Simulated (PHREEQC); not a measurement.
A made-up water analysis in mg/kgw, 20 °C, pH 7.09:

```csv
constituent,mg/kgw
Na,3380
K,116
Ca,299
Mg,360
Cl,5030
S(6) as SO4,2520
Alkalinity as HCO3,140
Ba,2.75
Br,6.23
```

Cl is adjusted to close the charge balance.
Valence states are taken as typed.

The numbers come from PHREEQC with the Pitzer model, pitzer.dat.

The ionic strength is 0.243 mol/kgw. The specific conductance is 16200 µS/cm, the density is 1.007 g/cm³ and the osmotic coefficient is 0.877.

```json
[
 {"species": "Na+", "molality": "0.147", "activity": "0.108", "log γ": "-0.134"},
 {"species": "Cl-", "molality": "0.140", "activity": "0.0982", "log γ": "-0.153"},
 {"species": "SO4-2", "molality": "0.0262", "activity": "0.00491", "log γ": "-0.728"},
 {"species": "Mg+2", "molality": "0.0148", "activity": "0.00399", "log γ": "-0.569"},
 {"species": "Ca+2", "molality": "0.00746", "activity": "0.00182", "log γ": "-0.613"},
 {"species": "K+", "molality": "0.00297", "activity": "0.00211", "log γ": "-0.147"},
 {"species": "HCO3-", "molality": "0.00228", "activity": "0.00172", "log γ": "-0.121"},
 {"species": "CO2", "molality": "0.000320", "activity": "0.000331", "log γ": "0.016"},
 {"species": "Br-", "molality": "7.80e-5", "activity": "5.54e-5", "log γ": "-0.149"}
]
```

Precipitation was switched off in this run. Saturation is exceeded, for instance for Barite; the values hold only as long as no solid forms.
